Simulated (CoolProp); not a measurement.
A single-stage vapour-compression cycle with the fluid: evaporating at 227.15 K (dew point), condensing at 296.15 K (bubble point), superheat 0 K, subcooling 8 K, compressor efficiency 0.6, no pressure losses. The same conditions are run with several fluids, on thermodynamics alone (safety and materials aside).

Model: reference Helmholtz-energy equation of state of each fluid (nitrous oxide: Lemmon 2006; hydrogen sulfide: Lemmon 2006; R407C: Lemmon 2003; R1234ze(E): Thol 2016; fluoroethane (R161): Wu 2012; R125: Lemmon 2005), in CoolProp. Blends and air are pseudo-pure fits.

```csv
fluid,cooling COP,pressure ratio,discharge temperature (K),refrigerating effect (kJ/kg),volumetric capacity (kJ/m³)
nitrous oxide,1.26,7.17,415.4,196,3860
hydrogen sulfide,1.50,9.66,493.0,403,1500
R407C,(withheld),18.0,(withheld),162,478
R1234ze(E),(withheld),17.8,336.3,132,213
fluoroethane (R161),1.57,12.9,389.2,308,543
R125,1.37,11.7,327.7,(withheld),668
```

Task: Complete the blanks.

Result: 
- R407C, cooling COP: 1.35
- R407C, discharge temperature (K): 381.4
- R1234ze(E), cooling COP: 1.51
- R125, refrigerating effect (kJ/kg): 89.4
